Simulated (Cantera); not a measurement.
Input (Python, Cantera) and output of one run.

```python
import numpy as np
import cantera as ct

gas_names = """
    NO2 O
""".split()
cond_names = """
    Li(cr) Li(L) Li3N(s)
""".split()


def load(file, names, dense=False):
    # The tables refer to 1 bar. Condensed volumes are neglected.
    table = {s.name: s for s in ct.Species.list_from_file(file)}
    out = []
    for n in names:
        d = dict(table[n].input_data)
        d["thermo"] = dict(d["thermo"], **{"reference-pressure": 1e5})
        if dense:
            d["equation-of-state"] = {"model": "constant-volume", "density": "1e6 g/cm^3"}
        out.append(ct.Species.from_dict(d))
    return out


species = {s.name: s for s in load("nasa_gas.yaml", gas_names) + load("nasa_condensed.yaml", cond_names)}
# Each term lists the table entries of one substance; the one whose range holds T is used.
reactions = {
    'NO2(g) + 3 Li = 2 O(g) + Li3N':
        [(-1, ['NO2']), (-3, ['Li(cr)', 'Li(L)']), (2, ['O']), (1, ['Li3N(s)'])],
}


def pick(names, T):
    return next(species[n] for n in names if species[n].thermo.min_temp <= T <= species[n].thermo.max_temp)


results = []
for label, terms in reactions.items():
    print(label)
    print("     T/K   dH/kJ  dS/(J/K)   dG/kJ   log10 K")
    for T in [575, 625, 675, 725, 775, 825, 875, 925, 975, 1025, 1075]:
        used = [(nu, pick(names, T)) for nu, names in terms]
        dH = sum(nu * s.thermo.h(T) for nu, s in used) / 1e6
        dS = sum(nu * s.thermo.s(T) for nu, s in used) / 1e3
        dG = dH - T * dS / 1e3
        logK = -dG * 1e6 / (ct.gas_constant * T * np.log(10))
        results.append((label, T, dH, dS, dG, logK, [s.name for _, s in used]))
        print(f"{T:8g} {dH:8.1f} {dS:8.1f} {dG:8.1f} {logK:8.2f}")
```

Result:

```
NO2(g) + 3 Li = 2 O(g) + Li3N
     T/K   dH/kJ  dS/(J/K)   dG/kJ   log10 K
     575    292.5     42.0    268.4   -24.38
     625    293.2     43.1    266.3   -22.25
     675    294.1     44.4    264.1   -20.44
     725    295.1     46.0    261.8   -18.86
     775    296.4     47.6    259.5   -17.49
     825    297.8     49.4    257.1   -16.28
     875    299.5     51.3    254.5   -15.19
     925    301.3     53.4    251.9   -14.23
     975    303.3     55.5    249.2   -13.35
    1025    305.5     57.6    246.4   -12.55
    1075    307.8     59.9    243.4   -11.83
```

Source: NASA polynomial tables (part measured, part estimated), evaluated in Cantera. Condensed species are held in their standard states even where they would react or evaporate.
